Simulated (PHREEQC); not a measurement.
PHREEQC input (ion-association model, phreeqc.dat):

```
SOLUTION 1
  temp 86
  pressure 100
  units mmol/kgw
  pH 7 charge
  Si 2.3
  Na 4.6
END
```

Output (species under 1e-12 mol/kgw left out):

```
Initial solution 1.

-----------------------------Solution composition------------------------------

	Elements           Molality       Moles

	Na                4.600e-03   4.600e-03
	Si                2.300e-03   2.300e-03

----------------------------Description of solution----------------------------

                                       pH  =   9.829      Charge balance
                                       pe  =   4.000
    Specific Conductance (µS/cm,  86°C)  = 1913
                        Density (g/cm³)  =   0.97278
                               Volume (L)  =   1.02836
                        Activity of water  =   1.000
                 Ionic strength (mol/kgw)  =   4.620e-03
                       Mass of water (kg)  =   1.000e+00
                 Total alkalinity (eq/kg)  =   4.600e-03
                       Temperature (°C)  =  86.00
                           Pressure (atm)  = 100.00
                  Electrical balance (eq)  =  -6.141e-12
 Percent error, 100*(Cat-|An|)/(Cat+|An|)  =  -0.00
                               Iterations  =   6
                                  Total H  = 1.110223e+02
                                  Total O  = 5.551807e+01

----------------------------Distribution of species----------------------------

                                               Log       Log       Log    mole V
   Species          Molality    Activity  Molality  Activity     Gamma  cm³/mol

   OH-             2.654e-03   2.442e-03    -2.576    -2.612    -0.036     -5.31
   H+              1.597e-10   1.482e-10    -9.797    -9.829    -0.032      0.00
   H2O             5.551e+01   9.998e-01     1.744    -0.000     0.000     18.53
Na            4.600e-03
   Na+             4.600e-03   4.240e-03    -2.337    -2.373    -0.035      0.51
Si            2.300e-03
   H3SiO4-         1.907e-03   1.756e-03    -2.720    -2.755    -0.036     27.42
   H4SiO4          3.736e-04   3.740e-04    -3.428    -3.427     0.000     49.24
   H2SiO4-2        1.951e-05   1.416e-05    -4.710    -4.849    -0.139     (0)

------------------------------Saturation indices-------------------------------

  Phase               SI** log IAP   log K(359 K, 100 atm)

  Chalcedony       -0.48     -3.43   -2.95  SiO2
  H2(g)           -27.91    -31.07   -3.16  H2
  H2O(g)           -0.20     -0.00    0.20  H2O
  O2(g)           -10.82    -13.98   -3.16  O2
  Quartz           -0.21     -3.43   -3.22  SiO2
  SiO2(a)          -1.11     -3.43   -2.31  SiO2

**For a gas, SI = log10(fugacity). Fugacity = pressure * phi / 1 atm.
  For ideal gases, phi = 1.
```

No solid was allowed to form. Species that the database lacks are ignored. Under pressure, the constants of complexes without a molar volume in the database are unreliable. Constants without temperature data keep their 25 °C values here. Rows of some solids may be left out of the saturation table. The pe isn't typed and stays at its default of 4, so the indices of metals, sulfur and redox gases mean little. The printed conductance leaves out ions that have no diffusion coefficient in the database. Solids whose constants lack an enthalpy keep their 25 °C log K in the table. Solids without a molar volume get a wrong pressure term in the table.
